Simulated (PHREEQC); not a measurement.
Part of a PHREEQC output (ion-association model, phreeqc.dat) (species under 1e-09 mol/kgw left out):

```
Initial solution 1.

-----------------------------Solution composition------------------------------

	Elements           Molality       Moles

	F                 2.460e-02   2.460e-02
	N(-3)             8.200e-03   8.200e-03
	Si                4.100e-03   4.100e-03

----------------------------Description of solution----------------------------

                                       pH  =   3.199      Charge balance
                                       pe  =   4.000
    Specific Conductance (µS/cm,  25°C)  = 880
                        Density (g/cm³)  =   0.99747
                               Volume (L)  =   1.00331
                        Activity of water  =   1.000
                 Ionic strength (mol/kgw)  =   1.244e-02
                       Mass of water (kg)  =   1.000e+00
                 Total alkalinity (eq/kg)  =  -1.640e-02
                       Temperature (°C)  =  25.00
                  Electrical balance (eq)  =   4.289e-13
 Percent error, 100*(Cat-|An|)/(Cat+|An|)  =   0.00
                               Iterations  =   7
                                  Total H  = 1.110497e+02
                                  Total O  = 5.550844e+01

----------------------------Distribution of species----------------------------

                                               Log       Log       Log    mole V
   Species          Molality    Activity  Molality  Activity     Gamma  cm³/mol

   H+              6.978e-04   6.323e-04    -3.156    -3.199    -0.043      0.00
   H2O             5.551e+01   9.997e-01     1.744    -0.000     0.000     18.07
F             2.460e-02
   SiF6-2          3.544e-03   2.276e-03    -2.450    -2.643    -0.192     42.87
   F-              1.799e-03   1.601e-03    -2.745    -2.796    -0.050     -1.24
   HF              1.514e-03   1.519e-03    -2.820    -2.819     0.001     12.50
   HF2-            1.045e-05   9.331e-06    -4.981    -5.030    -0.049     22.14
N(-3)         8.200e-03
   NH4+            8.200e-03   7.273e-03    -2.086    -2.138    -0.052     18.03
   NH3             6.536e-09   6.555e-09    -8.185    -8.183     0.001     24.42
Si            4.100e-03
   SiF6-2          3.544e-03   2.276e-03    -2.450    -2.643    -0.192     42.87
   H4SiO4          5.556e-04   5.572e-04    -3.255    -3.254     0.001     52.08

------------------------------Saturation indices-------------------------------

  Phase               SI** log IAP   log K(298 K,   1 atm)

  Chalcedony        0.30     -3.25   -3.55  SiO2
  H2(g)           -14.45    -17.55   -3.10  H2
  H2O(g)           -1.50     -0.00    1.50  H2O
  NH3(g)           -9.98     -8.18    1.80  NH3
  O2(g)           -54.39    -57.28   -2.89  O2
  Quartz            0.73     -3.25   -3.98  SiO2
  SiO2(a)          -0.54     -3.25   -2.71  SiO2

**For a gas, SI = log10(fugacity). Fugacity = pressure * phi / 1 atm.
  For ideal gases, phi = 1.
```

Task: What share of the F does its main species hold, and what mean charge does dissolved F carry?

Result: SiF6-2 holds 86 % of the F; over all its species the charge per F is -0.36.

Precipitation was switched off in this run. The solution is supersaturated, for example in Quartz (slow to form), Chalcedony (slow to form), so a real one may precipitate; this is no full list. SiF6-2 is the database's only silicon fluoride. Rows of some solids may be left out of the saturation table. The pe isn't typed and stays at its default of 4, so the indices of metals, sulfur and redox gases mean little. The printed conductance leaves out ions that have no diffusion coefficient in the database.
